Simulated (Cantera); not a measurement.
Cantera run:

```python
import numpy as np
import cantera as ct

gas_names = """
    C CF CF2 CF3 CF4 CH CHF3 CH2 CH2F2 CH3 CH3F CH4 C2 C2F2 C2F4 C2H C2HF C2H2,acetylene C2H2,vinylidene
    C2H3,vinyl C2H4 C2H5 C2H6 C3 C3H3,propargyl C3H4,allene C3H4,propyne C3H4,cyclo- C3H5,allyl
    C3H6,propylene C3H6,cyclo- C3H7,n-propyl C3H7,i-propyl C3H8 C4 C4H2 C4H4,1,3-cyclo- C4H6,butadiene
    C4H6,2-butyne C4H6,cyclo- C4H8,1-butene C4H8,cis2-buten C4H8,tr2-butene C4H8,isobutene C4H8,cyclo-
    C4H9,n-butyl C4H9,i-butyl C4H9,s-butyl C4H9,t-butyl C4H10,isobutane C4H10,n-butane C5 C5H6,1,3cyclo-
    C5H8,cyclo- C5H10,1-pentene C5H10,cyclo- C5H11,pentyl C5H11,t-pentyl C5H12,n-pentane C5H12,i-pentane
    CH3C(CH3)2CH3 C6H2 C6H5,phenyl C6H6 C6H10,cyclo- C6H12,1-hexene C6H12,cyclo- C6H13,n-hexyl
    C7H7,benzyl C7H8 C7H14,1-heptene C7H15,n-heptyl C7H16,n-heptane C8H8,styrene C8H10,ethylbenz
    C8H16,1-octene C8H17,n-octyl C8H18,isooctane C8H18,n-octane C9H19,n-nonyl C10H8,naphthale
    C10H21,n-decyl C12H9,o-bipheny C12H10,bipheny F F2 H HF H2 H2F2 H3F3 H4F4 H5F5 H6F6 H7F7
""".split()
cond_names = """
    C(gr) C6H6(L) C7H8(L) C8H18(L),n-octa
""".split()


def load(file, names, dense=False):
    # The tables refer to 1 bar. Condensed volumes are neglected.
    table = {s.name: s for s in ct.Species.list_from_file(file)}
    out = []
    for n in names:
        d = dict(table[n].input_data)
        d["thermo"] = dict(d["thermo"], **{"reference-pressure": 1e5})
        if dense:
            d["equation-of-state"] = {"model": "constant-volume", "density": "1e6 g/cm^3"}
        out.append(ct.Species.from_dict(d))
    return out


gas = ct.Solution(thermo="ideal-gas", species=load("nasa_gas.yaml", gas_names))
cond = {s.name: ct.Solution(thermo="fixed-stoichiometry", species=[s], name=s.name)
        for s in load("nasa_condensed.yaml", cond_names, dense=True)}
atoms = {
    'CH3F': {'C': 1, 'H': 3, 'F': 1},
    'H2': {'H': 2},
}
top_T = {'C(gr)': 4500}  # K; cautious upper limits of use, not melting points


def equilibrate(T, P, feed):
    n = {}
    for name, mol in feed.items():
        for a, k in atoms[name].items():
            n[a] = n.get(a, 0.0) + k * mol
    gas.TPX = T, P, n
    mass = sum(n.values()) * gas.mean_molecular_weight
    gas.equilibrate("TP")
    valid = [c for c in cond.values() if c.min_temp <= T <= top_T.get(c.name, c.max_temp)]
    mix = ct.Mixture([(gas, mass / gas.mean_molecular_weight)] + [(c, 0.0) for c in valid])
    mix.T, mix.P = T, P
    mix.equilibrate("TP", solver="vcs", rtol=1e-11, max_steps=5000)
    return mix


results = []
feed = {'CH3F': 1, 'H2': 6}  # mol
T = 2375  # K
P = 3.7  # Pa
mix = equilibrate(T, P, feed)
results.append((T, P, feed, dict(zip(mix.species_names, mix.species_moles))))
x = sorted(zip(gas.X, gas.species_names), reverse=True)
print(f"T = {T:g} K  P = {P:g} Pa  gas = {mix.phase_moles(0):.4g} mol")
print("   x: " + "  ".join(f"{s} {v:.3e}" for v, s in x if v > 1e-06))
print("   condensed (mol): " + ("  ".join(f"{mix.phase(i).name} {mix.phase_moles(i):.4g}"
      for i in range(1, mix.n_phases) if mix.phase_moles(i) > 1e-12) or "none"))
```

It prints:

```
T = 2375 K  P = 3.7 Pa  gas = 13.43 mol
   x: H 8.022e-01  H2 1.197e-01  HF 7.372e-02  C3 1.728e-03  C2H2,acetylene 7.434e-04  C 7.365e-04  F 7.329e-04  C2H 2.703e-04  C2 1.556e-04  CF 1.594e-05  C5 2.902e-06  CH 2.567e-06  C4H2 1.897e-06
   condensed (mol): C(gr) 0.8885
```

Cantera equilibrium calculation (NASA polynomials, part measured and part estimated; ideal gas, pure solids and liquids).
